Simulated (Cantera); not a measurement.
What does this Cantera script print?

```python
import numpy as np
import cantera as ct

gas_names = [...]  # 109 gases of nasa_gas.yaml made of C, Cl, H, Si
cond_names = """
    C(gr) C6H6(L) C7H8(L) C8H18(L),n-octa Si(cr) Si(L) SiC(b)
""".split()


# ... load() reads the species with a 1 bar reference pressure and builds the phases ...
atoms = {
    'CH3SiCl3': {'C': 1, 'H': 3, 'Si': 1, 'CL': 3},
    'CH4': {'C': 1, 'H': 4},
    'H2': {'H': 2},
    'C2H2': {'C': 2, 'H': 2},
}
top_T = {'C(gr)': 4500, 'SiC(b)': 3050}  # K; cautious upper limits of use, not melting points


# ... equilibrate(T, P, feed) seeds the gas with the atoms and calls Mixture.equilibrate('TP', solver="vcs", rtol=1e-11, max_steps=5000) ...
results = []
P = 420  # Pa
for T in [1400, 1475, 1550, 1625, 1700, 1775, 1850, 1925, 2000, 2075, 2150, 2225]:
    for m in [15, 22, 31, 45, 64, 91, 130, 180, 260]:
        feed = {'CH3SiCl3': 1, 'CH4': 2.2, 'H2': m, 'C2H2': 0.42}  # mol
        mix = equilibrate(T, P, feed)
        results.append((T, P, feed, dict(zip(mix.species_names, mix.species_moles))))

for T, P, feed, n in results:
    print(f"{T:7g} {feed['H2']:10.4g}  " + (" + ".join(c for c in cond_names if n.get(c, 0) > 1e-12) or "gas only"))
```

Output:

```
   1400         15  C(gr) + SiC(b)
   1400         22  C(gr) + SiC(b)
   1400         31  C(gr) + SiC(b)
   1400         45  C(gr) + SiC(b)
   1400         64  C(gr) + SiC(b)
   1400         91  C(gr) + SiC(b)
   1400        130  C(gr) + SiC(b)
   1400        180  C(gr) + SiC(b)
   1400        260  C(gr) + SiC(b)
   1475         15  C(gr) + SiC(b)
   1475         22  C(gr) + SiC(b)
   1475         31  C(gr) + SiC(b)
   1475         45  C(gr) + SiC(b)
   1475         64  C(gr) + SiC(b)
   1475         91  C(gr) + SiC(b)
   1475        130  C(gr) + SiC(b)
   1475        180  C(gr) + SiC(b)
   1475        260  C(gr) + SiC(b)
   1550         15  C(gr) + SiC(b)
   1550         22  C(gr) + SiC(b)
   1550         31  C(gr) + SiC(b)
   1550         45  C(gr) + SiC(b)
   1550         64  C(gr) + SiC(b)
   1550         91  C(gr) + SiC(b)
   1550        130  C(gr) + SiC(b)
   1550        180  C(gr) + SiC(b)
   1550        260  C(gr) + SiC(b)
   1625         15  C(gr) + SiC(b)
   1625         22  C(gr) + SiC(b)
   1625         31  C(gr) + SiC(b)
   1625         45  C(gr) + SiC(b)
   1625         64  C(gr) + SiC(b)
   1625         91  C(gr) + SiC(b)
   1625        130  C(gr) + SiC(b)
   1625        180  C(gr) + SiC(b)
   1625        260  C(gr) + SiC(b)
   1700         15  C(gr) + SiC(b)
   1700         22  C(gr) + SiC(b)
   1700         31  C(gr) + SiC(b)
   1700         45  C(gr) + SiC(b)
   1700         64  C(gr) + SiC(b)
   1700         91  C(gr) + SiC(b)
   1700        130  C(gr) + SiC(b)
   1700        180  C(gr) + SiC(b)
   1700        260  C(gr) + SiC(b)
   1775         15  C(gr) + SiC(b)
   1775         22  C(gr) + SiC(b)
   1775         31  C(gr) + SiC(b)
   1775         45  C(gr) + SiC(b)
   1775         64  C(gr) + SiC(b)
   1775         91  C(gr) + SiC(b)
   1775        130  C(gr) + SiC(b)
   1775        180  C(gr) + SiC(b)
   1775        260  C(gr) + SiC(b)
   1850         15  C(gr) + SiC(b)
   1850         22  C(gr) + SiC(b)
   1850         31  C(gr) + SiC(b)
   1850         45  C(gr) + SiC(b)
   1850         64  C(gr) + SiC(b)
   1850         91  C(gr) + SiC(b)
   1850        130  C(gr) + SiC(b)
   1850        180  C(gr) + SiC(b)
   1850        260  C(gr) + SiC(b)
   1925         15  C(gr) + SiC(b)
   1925         22  C(gr) + SiC(b)
   1925         31  C(gr) + SiC(b)
   1925         45  C(gr) + SiC(b)
   1925         64  C(gr) + SiC(b)
   1925         91  C(gr) + SiC(b)
   1925        130  C(gr) + SiC(b)
   1925        180  C(gr) + SiC(b)
   1925        260  C(gr) + SiC(b)
   2000         15  C(gr) + SiC(b)
   2000         22  C(gr) + SiC(b)
   2000         31  C(gr) + SiC(b)
   2000         45  C(gr) + SiC(b)
   2000         64  C(gr) + SiC(b)
   2000         91  C(gr) + SiC(b)
   2000        130  C(gr) + SiC(b)
   2000        180  C(gr) + SiC(b)
   2000        260  C(gr) + SiC(b)
   2075         15  C(gr) + SiC(b)
   2075         22  C(gr) + SiC(b)
   2075         31  C(gr) + SiC(b)
   2075         45  C(gr) + SiC(b)
   2075         64  C(gr) + SiC(b)
   2075         91  C(gr) + SiC(b)
   2075        130  C(gr) + SiC(b)
   2075        180  C(gr) + SiC(b)
   2075        260  C(gr) + SiC(b)
   2150         15  C(gr) + SiC(b)
   2150         22  C(gr) + SiC(b)
   2150         31  C(gr) + SiC(b)
   2150         45  C(gr) + SiC(b)
   2150         64  C(gr) + SiC(b)
   2150         91  C(gr) + SiC(b)
   2150        130  C(gr) + SiC(b)
   2150        180  C(gr)
   2150        260  C(gr)
   2225         15  C(gr) + SiC(b)
   2225         22  C(gr) + SiC(b)
   2225         31  C(gr) + SiC(b)
   2225         45  C(gr) + SiC(b)
   2225         64  C(gr)
   2225         91  C(gr)
   2225        130  C(gr)
   2225        180  C(gr)
   2225        260  C(gr)
```

Equilibrium computed with Cantera from the NASA thermochemical tables; the gas is ideal and each condensed phase is pure. The feed counts by its element totals alone. The tables' values for SiCl3 are old estimates.
